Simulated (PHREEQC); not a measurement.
Part of a PHREEQC output (ion-association model, phreeqc.dat) (species under 1e-09 mol/kgw left out):

```
Initial solution 1.

-----------------------------Solution composition------------------------------

	Elements           Molality       Moles

	C(4)              2.000e-03   2.000e-03
	Cl                1.800e-01   1.800e-01
	K                 1.800e-01   1.800e-01
	N(-3)             1.300e-02   1.300e-02
	Na                2.000e-03   2.000e-03

----------------------------Description of solution----------------------------

                                       pH  =  10.408      Charge balance
                                       pe  =   4.000
    Specific Conductance (µS/cm,  20°C)  = 19388
                        Density (g/cm³)  =   1.00672
                               Volume (L)  =   1.00704
                        Activity of water  =   0.994
                 Ionic strength (mol/kgw)  =   1.851e-01
                       Mass of water (kg)  =   1.000e+00
                 Total alkalinity (eq/kg)  =   1.500e-02
                       Total CO2 (mol/kg)  =   2.000e-03
                       Temperature (°C)  =  20.00
                  Electrical balance (eq)  =  -3.268e-13
 Percent error, 100*(Cat-|An|)/(Cat+|An|)  =  -0.00
                               Iterations  =   8
                                  Total H  = 1.110539e+02
                                  Total O  = 5.551246e+01

----------------------------Distribution of species----------------------------

                                               Log       Log       Log    mole V
   Species          Molality    Activity  Molality  Activity     Gamma  cm³/mol

   OH-             2.435e-04   1.741e-04    -3.614    -3.759    -0.146     -3.77
   H2O             5.551e+01   9.936e-01     1.744    -0.003     0.000     18.05
C(4)          2.000e-03
   CO3-2           1.424e-03   4.564e-04    -2.847    -3.341    -0.494     -4.16
   HCO3-           5.627e-04   4.234e-04    -3.250    -3.373    -0.124     25.09
   NaCO3-          1.310e-05   9.841e-06    -4.883    -5.007    -0.124     -0.34
   NaHCO3          3.515e-07   3.668e-07    -6.454    -6.436     0.019      1.80
   CO2             3.844e-08   4.011e-08    -7.415    -7.397     0.019     34.19
Cl            1.800e-01
   Cl-             1.800e-01   1.302e-01    -0.745    -0.886    -0.141     18.26
K             1.800e-01
   K+              1.800e-01   1.295e-01    -0.745    -0.888    -0.143      9.15
N(-3)         1.300e-02
   NH3             1.132e-02   1.181e-02    -1.946    -1.928     0.019     24.19
   NH4+            1.680e-03   1.160e-03    -2.775    -2.935    -0.161     18.07
Na            2.000e-03
   Na+             1.987e-03   1.497e-03    -2.702    -2.825    -0.123     -1.22
   NaCO3-          1.310e-05   9.841e-06    -4.883    -5.007    -0.124     -0.34
   NaHCO3          3.515e-07   3.668e-07    -6.454    -6.436     0.019      1.80

------------------------------Saturation indices-------------------------------

  Phase               SI** log IAP   log K(293 K,   1 atm)

  CO2(g)           -5.99     -7.40   -1.41  CO2
  H2(g)           -28.86    -31.94   -3.09  H2
  H2O(g)           -1.64     -0.00    1.63  H2O
  Halite           -5.28     -3.71    1.57  NaCl
  NH3(g)           -3.83     -1.93    1.90  NH3
  O2(g)           -27.28    -30.14   -2.85  O2
  Sylvite          -2.65     -1.77    0.87  KCl

**For a gas, SI = log10(fugacity). Fugacity = pressure * phi / 1 atm.
  For ideal gases, phi = 1.
```

Task: What share of the N does its main species hold, and what mean charge does dissolved N carry?

Result: NH3 holds 87 % of the N; over all its species the charge per N is 0.13.

This is a speciation only: nothing precipitates in the calculation. Rows of some solids may be left out of the saturation table. The pe isn't typed and stays at its default of 4, so the indices of metals, sulfur and redox gases mean little.
